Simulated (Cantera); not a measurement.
Input (Python, Cantera):

```python
import numpy as np
import cantera as ct

gas = ct.Solution("gri30.yaml")
gas.TPX = 1300, 100000, {'C2H4': 1, 'O2': 2.14, 'N2': 8.06}
reactor = ct.IdealGasReactor(gas, energy="on", clone=False)
net = ct.ReactorNet([reactor])
net.rtol, net.atol = 1e-08, 1e-16
show = ['C2H4', 'O2', 'CO', 'H2O2', 'CH2O']
times = np.geomspace(2e-06, 3, 13)

steps = ct.SolutionArray(gas, extra=["t"])
rows = []
print(f"{'t/s':>10s}{'T/K':>9s}{'P/Pa':>11s}" + "".join(f"{s:>11s}" for s in show))
for t in times:
    while net.time < t:
        t_next = net.step()
        steps.append(gas.state, t=t_next)
    rows.append([np.interp(t, steps.t, y) for y in (steps.T, steps.P, *steps(*show).X.T)])
    print(f"{t:10.3e}{rows[-1][0]:9.1f}{rows[-1][1]:11.4g}" + "".join(f"{x:11.3e}" for x in rows[-1][2:]))
rate = np.gradient(steps.T, steps.t)
print("integrator steps:", len(steps.t))
if steps.T.max() > steps.T[0] + 200:
    print(f"time of steepest temperature rise: {steps.t[rate.argmax()]:.4e} s")
gas.TPX = 1300, 100000, {'C2H4': 1, 'O2': 2.14, 'N2': 8.06}
gas.equilibrate("UV")
print(f"equilibrium (UV): T = {gas.T:.1f} K  " + "  ".join(f"{s} {gas[s].X[0]:.3e}" for s in show))
```

It prints:

```
       t/s      T/K       P/Pa       C2H4         O2         CO       H2O2       CH2O
 2.000e-06   1300.0      1e+05  8.929e-02  1.911e-01  2.398e-11  1.544e-20  1.020e-11
 6.542e-06   1300.0      1e+05  8.929e-02  1.911e-01  2.770e-10  4.582e-18  1.037e-10
 2.140e-05   1300.0      1e+05  8.929e-02  1.911e-01  7.723e-09  7.135e-15  2.799e-09
 6.999e-05   1300.1      1e+05  8.925e-02  1.910e-01  1.834e-05  4.293e-08  6.862e-06
 2.289e-04   3025.4  2.594e+05  4.050e-20  6.124e-03  1.192e-01  2.288e-07  4.937e-09
 7.489e-04   3017.3  2.587e+05  4.465e-20  5.552e-03  1.198e-01  2.147e-07  5.046e-09
 2.449e-03   3017.1  2.587e+05  4.471e-20  5.543e-03  1.198e-01  2.145e-07  5.048e-09
 8.012e-03   3017.1  2.587e+05  4.471e-20  5.543e-03  1.198e-01  2.145e-07  5.048e-09
 2.621e-02   3017.1  2.587e+05  4.471e-20  5.543e-03  1.198e-01  2.145e-07  5.048e-09
 8.572e-02   3017.1  2.587e+05  4.471e-20  5.543e-03  1.198e-01  2.145e-07  5.048e-09
 2.804e-01   3017.1  2.587e+05  4.471e-20  5.543e-03  1.198e-01  2.145e-07  5.048e-09
 9.172e-01   3017.1  2.587e+05  4.471e-20  5.543e-03  1.198e-01  2.145e-07  5.048e-09
 3.000e+00   3017.1  2.587e+05  4.471e-20  5.543e-03  1.198e-01  2.145e-07  5.048e-09
integrator steps: 1628
time of steepest temperature rise: 1.0310e-04 s
equilibrium (UV): T = 3017.1 K  C2H4 4.750e-20  O2 5.543e-03  CO 1.198e-01  H2O2 2.145e-07  CH2O 5.048e-09
```

Detailed kinetics in Cantera: GRI-Mech 3.0 (53 species, 325 reactions). GRI-Mech 3.0 was tuned for natural gas; its chemistry of ethylene as a main component is partial and can be far from experiment. Above 3000 K some thermodynamic fits are extrapolated.
